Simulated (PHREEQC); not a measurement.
Dissolve 5.8 mol LiCl, 0.0048 mol Na2B4O7 and 1.2 mol MgCl2 per kg of water at 20 °C and 10 atm. Closed to the air; pH follows from the charge balance.

The numbers come from PHREEQC with the Pitzer model, pitzer.dat.

```csv
quantity,before,after
pH,6.12,7.12
B(OH)3 (mol/kgw),0.00957,0.00926
MgB(OH)4+ (mol/kgw),0.00753,0.00343
B(OH)4- (mol/kgw),0.00178,0.00583
MgOH+ (mol/kgw),0.000157,4.33e-5
B3O3(OH)4- (mol/kgw),5.45e-5,8.74e-5
"SI of Boric_acid,s (B(OH)3)",-1.34,-1.50
SI of Halite (NaCl),-1.75,-2.28
```

### Question
Name the change that produced these shifts.
(A) MgCl2 from 1.2 to 0.24 mol/kgw
(B) MgCl2 from 1.2 to 2.4 mol/kgw
(C) diluted 5-fold with water
(D) LiCl left out
(E) Na2B4O7 from 0.0048 to 0.00432 mol/kgw

### Answer
A, MgCl2 from 1.2 to 0.24 mol/kgw

No solid was allowed to form. In brines, pH and single-ion activities rest on the MacInnes convention.
